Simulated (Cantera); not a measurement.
Cantera run:

```python
import numpy as np
import cantera as ct

gas_names = """
    C CCL CCL2 CCL3 CCL4 C2 C2CL2 C2CL4 C2CL6 C3 C4 C5 CL CL2
""".split()
cond_names = """
    C(gr)
""".split()


def load(file, names, dense=False):
    # The tables refer to 1 bar. Condensed volumes are neglected.
    table = {s.name: s for s in ct.Species.list_from_file(file)}
    out = []
    for n in names:
        d = dict(table[n].input_data)
        d["thermo"] = dict(d["thermo"], **{"reference-pressure": 1e5})
        if dense:
            d["equation-of-state"] = {"model": "constant-volume", "density": "1e6 g/cm^3"}
        out.append(ct.Species.from_dict(d))
    return out


gas = ct.Solution(thermo="ideal-gas", species=load("nasa_gas.yaml", gas_names))
cond = {s.name: ct.Solution(thermo="fixed-stoichiometry", species=[s], name=s.name)
        for s in load("nasa_condensed.yaml", cond_names, dense=True)}
atoms = {
    'CCl4': {'C': 1, 'CL': 4},
}
top_T = {'C(gr)': 4500}  # K; cautious upper limits of use, not melting points


def equilibrate(T, P, feed):
    n = {}
    for name, mol in feed.items():
        for a, k in atoms[name].items():
            n[a] = n.get(a, 0.0) + k * mol
    gas.TPX = T, P, n
    mass = sum(n.values()) * gas.mean_molecular_weight
    gas.equilibrate("TP")
    valid = [c for c in cond.values() if c.min_temp <= T <= top_T.get(c.name, c.max_temp)]
    mix = ct.Mixture([(gas, mass / gas.mean_molecular_weight)] + [(c, 0.0) for c in valid])
    mix.T, mix.P = T, P
    mix.equilibrate("TP", solver="vcs", rtol=1e-11, max_steps=5000)
    return mix


results = []
feed = {'CCl4': 1}  # mol
P = 133.322  # Pa
for T in [1200, 1350, 1500, 1650, 1800, 1950, 2100, 2250, 2400, 2550, 2700, 2850, 3000, 3150]:
    mix = equilibrate(T, P, feed)
    results.append((T, P, feed, dict(zip(mix.species_names, mix.species_moles))))
    x = sorted(zip(gas.X, gas.species_names), reverse=True)
    print(f"T = {T:g} K  P = {P:g} Pa  gas = {mix.phase_moles(0):.4g} mol")
    print("   x: " + "  ".join(f"{s} {v:.3e}" for v, s in x if v > 1e-05))
    print("   condensed (mol): " + ("  ".join(f"{mix.phase(i).name} {mix.phase_moles(i):.4g}"
          for i in range(1, mix.n_phases) if mix.phase_moles(i) > 1e-12) or "none"))
```

Result:

```
T = 1200 K  P = 133.322 Pa  gas = 2.129 mol
   x: CL2 8.787e-01  CL 1.213e-01
   condensed (mol): C(gr) 1
T = 1350 K  P = 133.322 Pa  gas = 2.505 mol
   x: CL2 5.967e-01  CL 4.033e-01
   condensed (mol): C(gr) 1
T = 1500 K  P = 133.322 Pa  gas = 3.249 mol
   x: CL 7.690e-01  CL2 2.310e-01
   condensed (mol): C(gr) 1
T = 1650 K  P = 133.322 Pa  gas = 3.79 mol
   x: CL 9.446e-01  CL2 5.542e-02
   condensed (mol): C(gr) 1
T = 1800 K  P = 133.322 Pa  gas = 3.949 mol
   x: CL 9.870e-01  CL2 1.301e-02
   condensed (mol): C(gr) 1
T = 1950 K  P = 133.322 Pa  gas = 3.986 mol
   x: CL 9.964e-01  CL2 3.598e-03
   condensed (mol): C(gr) 1
T = 2100 K  P = 133.322 Pa  gas = 3.995 mol
   x: CL 9.988e-01  CL2 1.179e-03
   condensed (mol): C(gr) 1
T = 2250 K  P = 133.322 Pa  gas = 3.998 mol
   x: CL 9.995e-01  CL2 4.459e-04
   condensed (mol): C(gr) 0.9999
T = 2400 K  P = 133.322 Pa  gas = 4 mol
   x: CL 9.997e-01  CL2 1.900e-04  C3 7.356e-05  C 2.980e-05
   condensed (mol): C(gr) 0.9989
T = 2550 K  P = 133.322 Pa  gas = 4.004 mol
   x: CL 9.988e-01  C3 7.990e-04  C 2.449e-04  CL2 8.918e-05  C2 7.432e-05
   condensed (mol): C(gr) 0.9887
T = 2700 K  P = 133.322 Pa  gas = 4.036 mol
   x: CL 9.911e-01  C3 6.601e-03  C 1.589e-03  C2 6.320e-04  CL2 4.486e-05  C5 4.401e-05  CCL 1.372e-05
   condensed (mol): C(gr) 0.9075
T = 2850 K  P = 133.322 Pa  gas = 4.24 mol
   x: CL 9.433e-01  C3 4.333e-02  C 8.457e-03  C2 4.273e-03  C5 4.915e-04  C4 9.337e-05  CCL 3.060e-05  CL2 2.227e-05
   condensed (mol): C(gr) 0.3646
T = 3000 K  P = 133.322 Pa  gas = 4.417 mol
   x: CL 9.055e-01  C3 6.008e-02  C 2.416e-02  C2 9.603e-03  C5 4.442e-04  C4 1.291e-04  CCL 4.007e-05  CL2 1.194e-05
   condensed (mol): none
T = 3150 K  P = 133.322 Pa  gas = 4.51 mol
   x: CL 8.868e-01  C 5.213e-02  C3 4.685e-02  C2 1.391e-02  C5 1.643e-04  C4 8.406e-05  CCL 4.331e-05
   condensed (mol): none
```

Cantera equilibrium calculation (NASA polynomials, part measured and part estimated; ideal gas, pure solids and liquids). The tables' values for CCl are old estimates; treat these amounts as uncertain.
